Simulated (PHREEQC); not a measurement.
Predominance of Ca at 25 °C: total Ca 3e-06 mol/kgw, in an inert sodium salt; pH is set by adding NaOH or an inert acid, and the ionic strength runs from 0.010 to 0.43 mol/kgw over the map. No CO2 enters from the air. The second axis is log10 of total P in mol/kgw; Ca is present as Ca, under 0.21 atm of O2. Only these solids could form: Portlandite, Hydroxyapatite.  Each point names the form that holds most of the Ca.

Model: ion-association model, wateq4f.dat, run in PHREEQC.

```
log total P | pH from 2 to 12 in steps of 0.83
  -1.2 | AAAAAADDBBBBB
 -1.53 | AAAAAADDBBBBB
 -1.87 | AAAAAAADBBBBB
  -2.2 | AAAAAAAABBBBB
 -2.53 | AAAAAAAAABBBB
 -2.87 | AAAAAAAAABBBB
  -3.2 | AAAAAAAAABBBB
 -3.53 | AAAAAAAAAACBB
 -3.87 | AAAAAAAAAACCC
  -4.2 | AAAAAAAAAACCC
 -4.53 | AAAAAAAAAACCC
 -4.87 | AAAAAAAAAAACC
  -5.2 | AAAAAAAAAAACC
```

Key: A = Ca+2, B = CaPO4-, C = Hydroxyapatite (solid), D = CaHPO4 (aq).

Phases and species missing from the database can't appear, and slow reactions may keep a real system off this map. H3PO4, which wateq4f.dat lacks, is added to it with the constant of phreeqc.dat.
